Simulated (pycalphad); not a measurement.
Al-Zn solution, phase liquid, at 1050 K; mixing quantities and activities refer to the pure elements in the same phase at that temperature, stable or not.

Source of the numbers: pycalphad with the COST 507 light-alloy database (1999); pressure 1 atm. These are 1990s assessments: newer ones move some temperatures and phases.

The enthalpy of mixing at x = 0.5 is 2.62 kJ/mol.

Q: Take a regular solution with Ω = 4 ΔH(0.5). How do its activities of Zn, and those of an ideal solution, compare with the assessed ones?

A: Ω = 10.5 kJ/mol, a = x exp[Ω(1 − x)²/RT].

| x(Zn) | ideal | regular | assessed | assessed / regular |
|---|---|---|---|---|
| 0.02 | 0.02 | 0.0632 | 0.0427 | 0.68 |
| 0.05 | 0.05 | 0.148 | 0.102 | 0.69 |
| 0.1 | 0.1 | 0.264 | 0.190 | 0.72 |
| 0.2 | 0.2 | 0.431 | 0.332 | 0.77 |
| 0.3 | 0.3 | 0.540 | 0.442 | 0.82 |
| 0.4 | 0.4 | 0.616 | 0.532 | 0.86 |
| 0.5 | 0.5 | 0.675 | 0.609 | 0.90 |
| 0.6 | 0.6 | 0.727 | 0.681 | 0.94 |
| 0.7 | 0.7 | 0.780 | 0.752 | 0.96 |
| 0.8 | 0.8 | 0.839 | 0.826 | 0.98 |
| 0.9 | 0.9 | 0.911 | 0.907 | 1.00 |
| 0.95 | 0.95 | 0.953 | 0.952 | 1.00 |
| 0.98 | 0.98 | 0.980 | 0.980 | 1.00 |
The regular model is symmetric and has no excess entropy; the assessment has an excess entropy of 0.8 J/(mol K) at x = 0.5, and ΔH = 1.67 at x = 0.2 against 1.67 kJ/mol at 0.8.
